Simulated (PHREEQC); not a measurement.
0.033 mol of Quartz (SiO2) reacts with 1 kg of water at 25 °C by the database's rate law, with 1.8 m² per mol, salt factor 1. Oxygen is held at 0.21 atm. No CO2 enters from the air. No other solid was allowed to form.

Base run: PHREEQC, ion-association model, phreeqc.dat. Each further column changes one thing. The table gives dissolved Si (mol/kgw).

```csv
time (s),base,surface area ten times larger,temperature from 25 to 40 °C
6250000,7.54e-9,7.54e-8,4.29e-8
1.88e7,2.26e-8,2.26e-7,1.29e-7
2.50e7,3.02e-8,3.01e-7,1.72e-7
3.75e7,4.53e-8,4.51e-7,2.57e-7
5.00e7,6.03e-8,6.01e-7,3.43e-7
5.62e7,6.79e-8,6.76e-7,3.86e-7
6.88e7,8.29e-8,8.26e-7,4.71e-7
8.12e7,9.80e-8,9.76e-7,5.57e-7
8.75e7,1.06e-7,1.05e-6,6.00e-7
1.00e8,1.21e-7,1.20e-6,6.85e-7
```

 At this temperature some constants are extrapolated from 25 °C, and those without enthalpy data are left unchanged.
